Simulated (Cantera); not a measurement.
Cantera with NASA thermochemical tables; ideal gases at 1 bar, condensed phases pure. Values are per mole of reaction as written; species without (g) are pure solids or liquids, kept so even where they would boil at 1 bar. The tables' values for SiF2 are old estimates.

4 N(g) + 3 SiF2(g) ⇌ 6 F(g) + Si3N4, with ΔH° = -395.5 kJ and ΔS° = -317.3 J/K at 300 K.

**Question.** How far is the shortcut ΔG° ≈ ΔH°(300 K) − T·ΔS°(300 K) from the full temperature-dependent value at 1498, 1598, 1698, 1798, 1898, 1998 K?

**Answer.** 
```csv
T (K),shortcut (kJ),full (kJ),difference (kJ),difference in log10 K
1498,79.9,53.4,26.5,-0.92
1598,111.6,80.7,30.9,-1.01
1698,143.3,107.7,35.7,-1.10
1798,175.1,134.3,40.7,-1.18
1898,206.8,160.7,46.1,-1.27
1998,238.6,186.8,51.7,-1.35
```
The shortcut ignores the heat-capacity change of the reaction.
